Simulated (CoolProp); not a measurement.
CF3OCH3 (HFE-143m) along the isotherm 420 K: density (kg/m³) from the reference equation and from simpler models built on Tc = 377.9 K, pc = 36.45 bar, ω = 0.289; each cubic takes its own stable root.

Model: reference Helmholtz-energy equation of state, Akasaka 2012, in CoolProp.

```tsv
p (bar)	phase	reference
6.83	gas	20.56
13.7	gas	43.60
20.5	gas	69.36
27.3	gas	99.01
34.2	gas	134.5
41	supercritical	177.1
47.8	supercritical	230.4
54.7	supercritical	299.2
```

Task: How far does each simpler model (van der Waals, Redlich-Kwong, Soave-Redlich-Kwong, Peng-Robinson) lie from the reference over these 8 states: mean and median of the absolute difference, and the worst?

Result: 
- van der Waals: mean 3.0 %, median 1.0 %, worst +11.5 % at 420 K and 54.7 bar
- Redlich-Kwong: mean 0.6 %, median 0.2 %, worst +1.9 % at 420 K and 54.7 bar
- Soave-Redlich-Kwong: mean 3.6 %, median 2.7 %, worst -9.7 % at 420 K and 54.7 bar
- Peng-Robinson: mean 1.1 %, median 0.5 %, worst -4.4 % at 420 K and 54.7 bar
